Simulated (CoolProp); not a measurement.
Saturation properties of CF3OCH3 (HFE-143m).

The numbers come from the reference Helmholtz-energy equation of state, Akasaka 2012 in CoolProp.

| T (°C) | p (kPa) | vapour density (kg/m³) | enthalpy of vaporisation (kJ/kg) |
|---|---|---|---|
| 8.75 | 346.4 | 16.65 | 191.3 |
| 14.25 | 414.0 | 19.82 | 187.0 |
| 19.85 | 492.6 | 23.54 | (withheld) |
| 25.35 | (withheld) | (withheld) | 177.6 |
| 30.85 | 679.1 | 32.53 | 172.6 |
| 36.35 | 790.0 | 38.01 | 167.4 |
| 41.95 | 916.4 | 44.40 | 161.9 |
| 47.45 | 1055 | 51.59 | (withheld) |
| 52.95 | 1208 | 59.84 | (withheld) |
| 58.45 | (withheld) | 69.34 | 143.4 |
| 64.05 | 1567 | 80.55 | 136.2 |
| 69.55 | (withheld) | 93.42 | 128.6 |
| 75.05 | 1997 | 108.6 | 120.2 |
| 80.55 | 2243 | 126.9 | 110.8 |
| 86.15 | (withheld) | 149.9 | 99.95 |

**Question.** Fill in the missing entries.

**Answer.** 
- 19.85, enthalpy of vaporisation (kJ/kg): 182.3
- 25.35, p (kPa): 580.2
- 25.35, vapour density (kg/m³): 27.73
- 47.45, enthalpy of vaporisation (kJ/kg): 156.1
- 52.95, enthalpy of vaporisation (kJ/kg): 150.0
- 58.45, p (kPa): 1377
- 69.55, p (kPa): 1772
- 86.15, p (kPa): 2517

It boils at -23.6 °C under 1 atm.
